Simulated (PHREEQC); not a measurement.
PHREEQC input (Pitzer model, pitzer.dat):

```
SOLUTION 1
  temp 25
  pressure 300
  units mol/kgw
  pH 7 charge
  C(4) 0.28
  Na 0.83
  Cl 0.27
END
```

Output:

```
Initial solution 1.

-----------------------------Solution composition------------------------------

	Elements           Molality       Moles

	C(4)              2.800e-01   2.800e-01
	Cl                2.700e-01   2.700e-01
	Na                8.300e-01   8.300e-01

----------------------------Description of solution----------------------------

                                       pH  =  11.324      Charge balance
                                       pe  =   4.000
    Specific Conductance (µS/cm,  25°C)  = 54779
                        Density (g/cm³)  =   1.04939
                               Volume (L)  =   0.99632
                        Activity of water  =   0.980
                 Ionic strength (mol/kgw)  =   1.106e+00
                       Mass of water (kg)  =   1.000e+00
                 Total alkalinity (eq/kg)  =   5.600e-01
                       Total CO2 (mol/kg)  =   2.800e-01
                       Temperature (°C)  =  25.00
                           Pressure (atm)  = 300.00
                  Electrical balance (eq)  =  -2.192e-10
 Percent error, 100*(Cat-|An|)/(Cat+|An|)  =  -0.00
                               Iterations  =  15
                         Gamma iterations  =   4
                      Osmotic coefficient  =   0.81060
                         Density of water  =   1.01026
                                  Total H  = 1.110208e+02
                                  Total O  = 5.635042e+01

----------------------------Distribution of species----------------------------

                                                    MacInnes  MacInnes
                                MacInnes       Log       Log       Log    mole V
   Species          Molality    Activity  Molality  Activity     Gamma  cm³/mol

   OH-             4.200e-03   2.634e-03    -2.377    -2.579    -0.203     -0.98
   H+              8.987e-12   4.739e-12   -11.046   -11.324    -0.278      0.00
   H2O             5.551e+01   9.800e-01     1.744    -0.009     0.000     17.83
C(4)          2.800e-01
   CO3-2           2.758e-01   2.976e-02    -0.559    -1.526    -0.967      2.57
   HCO3-           4.200e-03   2.264e-03    -2.377    -2.645    -0.268     27.75
   CO2             1.554e-08   1.784e-08    -7.809    -7.748     0.060     34.29
Cl            2.700e-01
   Cl-             2.700e-01   1.625e-01    -0.569    -0.789    -0.221     19.10
Na            8.300e-01
   Na+             8.300e-01   4.955e-01    -0.081    -0.305    -0.224      0.61

------------------------------Saturation indices-------------------------------

  Phase               SI** log IAP   log K(298 K, 300 atm)

  CO2(g)           -6.10     -7.75   -1.65  CO2
  H2O(g)           -1.42     -0.01    1.41  H2O
  Halite           -2.71     -1.09    1.62  NaCl
  Nahcolite        -2.60    -13.16  -10.56  NaHCO3
  Natron           -0.43     -2.22   -1.79  Na2CO3:10H2O
  Trona            -4.26    -15.31  -11.05  Na3H(CO3)2:2H2O

**For a gas, SI = log10(fugacity). Fugacity = pressure * phi / 1 atm.
  For ideal gases, phi = 1.
```

This is a speciation only: nothing precipitates in the calculation. Complexes and solids missing from the database can't appear. In brines, pH and single-ion activities rest on the MacInnes convention. Under pressure, the constants of complexes without a molar volume in the database are unreliable. Rows of some solids may be left out of the saturation table. The pe isn't typed and stays at its default of 4, so the indices of metals, sulfur and redox gases mean little. Solids without a molar volume get a wrong pressure term in the table.
